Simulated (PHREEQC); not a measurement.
Part of a PHREEQC output (ion-association model, phreeqc.dat) (species under 1e-09 mol/kgw left out):

```
Initial solution 1.

-----------------------------Solution composition------------------------------

	Elements           Molality       Moles

	Cl                1.500e-02   1.500e-02
	Li                8.200e-02   8.200e-02
	Mg                2.100e-01   2.100e-01
	S(6)              2.510e-01   2.510e-01

----------------------------Description of solution----------------------------

                                       pH  =   2.467      Charge balance
                                       pe  =   4.000
    Specific Conductance (µS/cm,  25°C)  = 18176
                        Density (g/cm³)  =   1.02581
                               Volume (L)  =   1.00441
                        Activity of water  =   0.993
                 Ionic strength (mol/kgw)  =   4.425e-01
                       Mass of water (kg)  =   1.000e+00
                 Total alkalinity (eq/kg)  =  -1.500e-02
                       Temperature (°C)  =  25.00
                  Electrical balance (eq)  =  -1.594e-11
 Percent error, 100*(Cat-|An|)/(Cat+|An|)  =  -0.00
                               Iterations  =  14
                                  Total H  = 1.110274e+02
                                  Total O  = 5.651022e+01

----------------------------Distribution of species----------------------------

                                               Log       Log       Log    mole V
   Species          Molality    Activity  Molality  Activity     Gamma  cm³/mol

   H+              4.439e-03   3.411e-03    -2.353    -2.467    -0.114      0.00
   H2O             5.551e+01   9.927e-01     1.744    -0.003     0.000     18.07
Cl            1.500e-02
   Cl-             1.500e-02   9.872e-03    -1.824    -2.006    -0.182     18.65
Li            8.200e-02
   Li+             7.419e-02   5.291e-02    -1.130    -1.276    -0.147     -0.84
   LiSO4-          7.810e-03   5.376e-03    -2.107    -2.270    -0.162     (0)
Mg            2.100e-01
   MgSO4           1.247e-01   1.381e-01    -0.904    -0.860     0.044      5.84
   Mg+2            8.531e-02   2.530e-02    -1.069    -1.597    -0.528    -20.61
S(6)          2.510e-01
   MgSO4           1.247e-01   1.381e-01    -0.904    -0.860     0.044      5.84
   SO4-2           1.079e-01   2.328e-02    -0.967    -1.633    -0.666     16.90
   HSO4-           1.056e-02   7.721e-03    -1.976    -2.112    -0.136     40.84
   LiSO4-          7.810e-03   5.376e-03    -2.107    -2.270    -0.162     (0)

------------------------------Saturation indices-------------------------------

  Phase               SI** log IAP   log K(298 K,   1 atm)

  H2(g)           -12.98    -16.08   -3.10  H2
  H2O(g)           -1.51     -0.00    1.50  H2O
  O2(g)           -57.33    -60.22   -2.89  O2

**For a gas, SI = log10(fugacity). Fugacity = pressure * phi / 1 atm.
  For ideal gases, phi = 1.
```

### Question
What share of the Mg does its main species hold, and what mean charge does dissolved Mg carry?

### Answer
MgSO4 holds 59 % of the Mg; over all its species the charge per Mg is 0.81.

No solid was allowed to form. Rows of some solids may be left out of the saturation table. The pe isn't typed and stays at its default of 4, so the indices of metals, sulfur and redox gases mean little.
